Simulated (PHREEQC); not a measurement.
Predominance of Fe at 25 °C: total Fe 0.0007 mol/kgw, Br 0.0066, in an inert sodium salt; pH is set by adding NaOH or an inert acid, and the ionic strength runs from 0.032 to 0.17 mol/kgw over the map. No CO2 enters from the air. The second axis is pe, inside the stability field of water, with full redox equilibrium. Solids allowed: Goethite, Magnetite. Others were left out.  Each point names the form that holds most of the Fe.

Equilibrium calculation in PHREEQC: ion-association model, wateq4f.dat.

Problem. At pe = -5.5, how does the predominant form change with pH (grid from 6 to 13, step 1)?

Solution. Fe+2 at pH 6; Magnetite (solid) at pH 7 to 11; Goethite (solid) at pH 12 to 13.

Problem. At pe = -4, how does the predominant form change with pH (grid from 5 to 13, step 1)?

Solution. Fe+2 at pH 5 to 6; Magnetite (solid) at pH 7 to 10; Goethite (solid) at pH 11 to 13.

Phases and species missing from the database can't appear, and slow reactions may keep a real system off this map.  Solid Fe(OH)2 and iron metal are not in the database. Bromine and chlorine redox is not in the database.
